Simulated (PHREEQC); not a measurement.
PHREEQC input (ion-association model, phreeqc.dat):

```
SOLUTION 1
  temp 25
  units mol/kgw
  pH 7 charge
  Cl 0.192
  Mg 0.09677
  C(4) 4.2e-06
  S(6) 0.00077
END
```

Output (species under 1e-10 mol/kgw left out):

```
Initial solution 1.

-----------------------------Solution composition------------------------------

	Elements           Molality       Moles

	C(4)              4.200e-06   4.200e-06
	Cl                1.920e-01   1.920e-01
	Mg                9.677e-02   9.677e-02
	S(6)              7.700e-04   7.700e-04

----------------------------Description of solution----------------------------

                                       pH  =   5.860      Charge balance
                                       pe  =   4.000
    Specific Conductance (µS/cm,  25°C)  = 17044
                        Density (g/cm³)  =   1.00468
                               Volume (L)  =   1.00453
                        Activity of water  =   0.995
                 Ionic strength (mol/kgw)  =   2.891e-01
                       Mass of water (kg)  =   1.000e+00
                 Total alkalinity (eq/kg)  =   2.899e-18
                       Total CO2 (mol/kg)  =   4.200e-06
                       Temperature (°C)  =  25.00
                  Electrical balance (eq)  =   5.009e-17
 Percent error, 100*(Cat-|An|)/(Cat+|An|)  =   0.00
                               Iterations  =   6
                                  Total H  = 1.110124e+02
                                  Total O  = 5.550931e+01

----------------------------Distribution of species----------------------------

                                               Log       Log       Log    mole V
   Species          Molality    Activity  Molality  Activity     Gamma  cm³/mol

   H+              1.762e-06   1.381e-06    -5.754    -5.860    -0.106      0.00
   OH-             1.078e-08   7.295e-09    -7.967    -8.137    -0.169     -3.32
   H2O             5.551e+01   9.951e-01     1.744    -0.002     0.000     18.07
C(4)          4.200e-06
   CO2             2.544e-06   2.719e-06    -5.595    -5.566     0.029     34.43
   HCO3-           1.204e-06   8.716e-07    -5.919    -6.060    -0.140     25.82
   MgHCO3+         4.510e-07   3.115e-07    -6.346    -6.506    -0.161      5.75
   MgCO3           8.074e-10   8.630e-10    -9.093    -9.064     0.029    -17.09
   CO3-2           1.079e-10   2.961e-11    -9.967   -10.529    -0.561     -3.23
Cl            1.920e-01
   Cl-             1.920e-01   1.322e-01    -0.717    -0.879    -0.162     18.54
Mg            9.677e-02
   Mg+2            9.628e-02   3.055e-02    -1.016    -1.515    -0.499    -20.79
   MgSO4           4.854e-04   5.188e-04    -3.314    -3.285     0.029      5.84
   MgHCO3+         4.510e-07   3.115e-07    -6.346    -6.506    -0.161      5.75
   MgOH+           1.073e-07   7.994e-08    -6.970    -7.097    -0.128     (0)
   MgCO3           8.074e-10   8.630e-10    -9.093    -9.064     0.029    -17.09
S(6)          7.700e-04
   MgSO4           4.854e-04   5.188e-04    -3.314    -3.285     0.029      5.84
   SO4-2           2.846e-04   7.246e-05    -3.546    -4.140    -0.594     16.42
   HSO4-           1.324e-08   9.726e-09    -7.878    -8.012    -0.134     40.73

------------------------------Saturation indices-------------------------------

  Phase               SI** log IAP   log K(298 K,   1 atm)

  CO2(g)           -4.10     -5.57   -1.47  CO2
  H2(g)           -19.77    -22.87   -3.10  H2
  H2O(g)           -1.50     -0.00    1.50  H2O
  O2(g)           -43.75    -46.64   -2.89  O2

**For a gas, SI = log10(fugacity). Fugacity = pressure * phi / 1 atm.
  For ideal gases, phi = 1.
```

Precipitation was switched off in this run. Species that the database lacks are ignored. Rows of some solids may be left out of the saturation table. The pe isn't typed and stays at its default of 4, so the indices of metals, sulfur and redox gases mean little.
